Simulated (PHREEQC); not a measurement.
Part of a PHREEQC output (ion-association model, wateq4f.dat) (species under 1e-09 mol/kgw left out):

```
Initial solution 1.

-----------------------------Solution composition------------------------------

	Elements           Molality       Moles

	Ca                7.700e-03   7.700e-03
	Cl                1.540e-02   1.540e-02
	Na                6.000e-04   6.000e-04
	Ni                1.500e-03   1.500e-03
	P                 6.000e-04   6.000e-04
	S(6)              1.500e-03   1.500e-03

----------------------------Description of solution----------------------------

                                       pH  =   4.904      Charge balance
                                       pe  =   4.000
                        Activity of water  =   1.000
                 Ionic strength (mol/kgw)  =   2.695e-02
                       Mass of water (kg)  =   1.000e+00
                 Total alkalinity (eq/kg)  =   1.029e-17
                       Temperature (°C)  =  90.00
                  Electrical balance (eq)  =  -4.823e-16
 Percent error, 100*(Cat-|An|)/(Cat+|An|)  =  -0.00
                               Iterations  =  10
                                  Total H  = 1.110136e+02
                                  Total O  = 5.551462e+01

----------------------------Distribution of species----------------------------

                                               Log       Log       Log    mole V
   Species          Molality    Activity  Molality  Activity     Gamma  cm³/mol

   H+              1.445e-05   1.247e-05    -4.840    -4.904    -0.064      0.00
   OH-             3.581e-08   2.976e-08    -7.446    -7.526    -0.080     (0)
   H2O             5.551e+01   9.995e-01     1.744    -0.000     0.000     18.66
Ca            7.700e-03
   Ca+2            7.052e-03   3.568e-03    -2.152    -2.448    -0.296     (0)
   CaSO4           5.159e-04   5.192e-04    -3.287    -3.285     0.003     (0)
   CaH2PO4+        1.178e-04   9.936e-05    -3.929    -4.003    -0.074     (0)
   CaHPO4          1.379e-05   1.387e-05    -4.861    -4.858     0.003     (0)
   CaHSO4+         1.509e-07   1.262e-07    -6.821    -6.899    -0.078     (0)
   CaPO4-          8.532e-09   7.198e-09    -8.069    -8.143    -0.074     (0)
Cl            1.540e-02
   Cl-             1.537e-02   1.279e-02    -1.813    -1.893    -0.080     (0)
   NiCl+           2.592e-05   2.167e-05    -4.586    -4.664    -0.078     (0)
   NiCl2           9.999e-07   1.006e-06    -6.000    -5.997     0.003     (0)
Na            6.000e-04
   Na+             5.981e-04   5.015e-04    -3.223    -3.300    -0.076     (0)
   NaSO4-          1.851e-06   1.562e-06    -5.733    -5.806    -0.074     (0)
   NaHPO4-         3.033e-09   2.559e-09    -8.518    -8.592    -0.074     (0)
Ni            1.500e-03
   Ni+2            1.381e-03   6.746e-04    -2.860    -3.171    -0.311     (0)
   NiSO4           9.167e-05   9.224e-05    -4.038    -4.035     0.003     (0)
   NiCl+           2.592e-05   2.167e-05    -4.586    -4.664    -0.078     (0)
   NiCl2           9.999e-07   1.006e-06    -6.000    -5.997     0.003     (0)
   NiOH+           3.805e-07   3.181e-07    -6.420    -6.497    -0.078     (0)
   Ni(SO4)2-2      2.838e-09   1.386e-09    -8.547    -8.858    -0.311     (0)
P             6.000e-04
   H2PO4-          4.619e-04   3.897e-04    -3.335    -3.409    -0.074     (0)
   CaH2PO4+        1.178e-04   9.936e-05    -3.929    -4.003    -0.074     (0)
   CaHPO4          1.379e-05   1.387e-05    -4.861    -4.858     0.003     (0)
   HPO4-2          5.226e-06   2.617e-06    -5.282    -5.582    -0.300     (0)
   H3PO4           1.343e-06   1.352e-06    -5.872    -5.869     0.003     (0)
   CaPO4-          8.532e-09   7.198e-09    -8.069    -8.143    -0.074     (0)
   NaHPO4-         3.033e-09   2.559e-09    -8.518    -8.592    -0.074     (0)
S(6)          1.500e-03
   SO4-2           8.869e-04   4.430e-04    -3.052    -3.354    -0.301     (0)
   CaSO4           5.159e-04   5.192e-04    -3.287    -3.285     0.003     (0)
   NiSO4           9.167e-05   9.224e-05    -4.038    -4.035     0.003     (0)
   HSO4-           3.509e-06   2.941e-06    -5.455    -5.532    -0.077     (0)
   NaSO4-          1.851e-06   1.562e-06    -5.733    -5.806    -0.074     (0)
   CaHSO4+         1.509e-07   1.262e-07    -6.821    -6.899    -0.078     (0)
   Ni(SO4)2-2      2.838e-09   1.386e-09    -8.547    -8.858    -0.311     (0)

------------------------------Saturation indices-------------------------------

  Phase               SI** log IAP   log K(363 K,   1 atm)

  Bunsenite        -2.67      6.64    9.31  NiO
  Gypsum           -1.01     -5.80   -4.79  CaSO4:2H2O
  H2(g)           -17.81    -21.19   -3.38  H2
  H2O(g)           -0.13     -0.00    0.13  H2O
  Halite           -6.90     -5.19    1.70  NaCl
  Hydroxyapatite   -1.20     -9.37   -8.16  Ca5(PO4)3OH
  Mirabilite      -11.33     -9.95    1.38  Na2SO4:10H2O
  Morenosite       -4.55     -6.53   -1.97  NiSO4:7H2O
  Ni(OH)2          -8.16      6.64   14.79  Ni(OH)2
  Ni3(PO4)2        -3.33    -34.63  -31.30  Ni3(PO4)2
  Ni4(OH)6SO4     -18.61     13.39   32.00  Ni4(OH)6SO4
  O2(g)           -29.67    -32.78   -3.11  O2
  Portlandite     -11.37      7.36   18.73  Ca(OH)2
  Retgersite       -4.63     -6.53   -1.90  NiSO4:6H2O
  Thenardite       -9.70     -9.95   -0.25  Na2SO4

**For a gas, SI = log10(fugacity). Fugacity = pressure * phi / 1 atm.
  For ideal gases, phi = 1.
```

**Question.** What share of the P does its main species hold, and what mean charge does dissolved P carry?

**Answer.** H2PO4- holds 77 % of the P; over all its species the charge per P is -0.59.

This is a speciation only: nothing precipitates in the calculation. H3PO4, which wateq4f.dat lacks, is added to it with the constant of phreeqc.dat. Away from 25 °C the constants follow the database's enthalpies or fits; those with neither stay at their 25 °C values. The database has no phosphate complexes of Ni. Rows of some solids may be left out of the saturation table. The pe isn't typed and stays at its default of 4, so the indices of metals, sulfur and redox gases mean little. Solids whose constants lack an enthalpy keep their 25 °C log K in the table.
